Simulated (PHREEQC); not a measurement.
Part of a PHREEQC output (ion-association model, phreeqc.dat) (species under 1e-09 mol/kgw left out):

```
Initial solution 1.

-----------------------------Solution composition------------------------------

	Elements           Molality       Moles

	Cl                2.000e-04   2.000e-04
	N(5)              5.600e-03   5.600e-03
	Na                3.560e-04   3.560e-04
	Pb                2.800e-03   2.800e-03
	S(6)              7.800e-05   7.800e-05

----------------------------Description of solution----------------------------

                                       pH  =   5.211      Charge balance
                                       pe  =   4.000
    Specific Conductance (µS/cm,  25°C)  = 727
                        Density (g/cm³)  =   0.99787
                               Volume (L)  =   1.00309
                        Activity of water  =   1.000
                 Ionic strength (mol/kgw)  =   8.389e-03
                       Mass of water (kg)  =   1.000e+00
                 Total alkalinity (eq/kg)  =   4.250e-14
                       Temperature (°C)  =  25.00
                  Electrical balance (eq)  =   4.963e-13
 Percent error, 100*(Cat-|An|)/(Cat+|An|)  =   0.00
                               Iterations  =   7
                                  Total H  = 1.110124e+02
                                  Total O  = 5.552334e+01

----------------------------Distribution of species----------------------------

                                               Log       Log       Log    mole V
   Species          Molality    Activity  Molality  Activity     Gamma  cm³/mol

   H+              6.702e-06   6.158e-06    -5.174    -5.211    -0.037      0.00
   OH-             1.811e-09   1.643e-09    -8.742    -8.784    -0.042     -4.04
   H2O             5.551e+01   9.998e-01     1.744    -0.000     0.000     18.07
Cl            2.000e-04
   Cl-             1.868e-04   1.696e-04    -3.729    -3.771    -0.042     18.13
   PbCl+           1.320e-05   1.200e-05    -4.879    -4.921    -0.042      8.00
   PbCl2           3.219e-09   3.225e-09    -8.492    -8.491     0.001     34.97
N(5)          5.600e-03
   NO3-            5.457e-03   4.944e-03    -2.263    -2.306    -0.043     29.55
   PbNO3+          1.430e-04   1.300e-04    -3.845    -3.886    -0.042     (0)
Na            3.560e-04
   Na+             3.559e-04   3.239e-04    -3.449    -3.490    -0.041     -1.39
   NaSO4-          5.658e-08   5.158e-08    -7.247    -7.288    -0.040     14.25
Pb            2.800e-03
   Pb+2            2.605e-03   1.777e-03    -2.584    -2.750    -0.166    -15.35
   PbNO3+          1.430e-04   1.300e-04    -3.845    -3.886    -0.042     (0)
   PbSO4           3.169e-05   3.175e-05    -4.499    -4.498     0.001     (0)
   PbCl+           1.320e-05   1.200e-05    -4.879    -4.921    -0.042      8.00
   PbOH+           6.191e-06   5.627e-06    -5.208    -5.250    -0.042     (0)
   Pb2OH+3         5.292e-07   2.239e-07    -6.276    -6.650    -0.374     (0)
   Pb(SO4)2-2      7.760e-09   5.294e-09    -8.110    -8.276    -0.166     (0)
   PbCl2           3.219e-09   3.225e-09    -8.492    -8.491     0.001     34.97
S(6)          7.800e-05
   SO4-2           4.622e-05   3.177e-05    -4.335    -4.498    -0.163     14.74
   PbSO4           3.169e-05   3.175e-05    -4.499    -4.498     0.001     (0)
   NaSO4-          5.658e-08   5.158e-08    -7.247    -7.288    -0.040     14.25
   HSO4-           2.093e-08   1.902e-08    -7.679    -7.721    -0.042     40.33
   Pb(SO4)2-2      7.760e-09   5.294e-09    -8.110    -8.276    -0.166     (0)

------------------------------Saturation indices-------------------------------

  Phase               SI** log IAP   log K(298 K,   1 atm)

  Anglesite         0.54     -7.25   -7.79  PbSO4
  H2(g)           -18.47    -21.57   -3.10  H2
  H2O(g)           -1.50     -0.00    1.50  H2O
  Halite           -8.83     -7.26    1.57  NaCl
  O2(g)           -46.35    -49.24   -2.89  O2
  Pb(OH)2          -0.48      7.67    8.15  Pb(OH)2

**For a gas, SI = log10(fugacity). Fugacity = pressure * phi / 1 atm.
  For ideal gases, phi = 1.
```

Problem. What share of the N does its main species hold, and what mean charge does dissolved N carry?

Solution. NO3- holds 97 % of the N; over all its species the charge per N is -0.95.

No solid was allowed to form. Examples of supersaturated solids here: Anglesite. Others may be too. Complexes and solids missing from the database can't appear. Rows of some solids may be left out of the saturation table. The pe isn't typed and stays at its default of 4, so the indices of metals, sulfur and redox gases mean little.
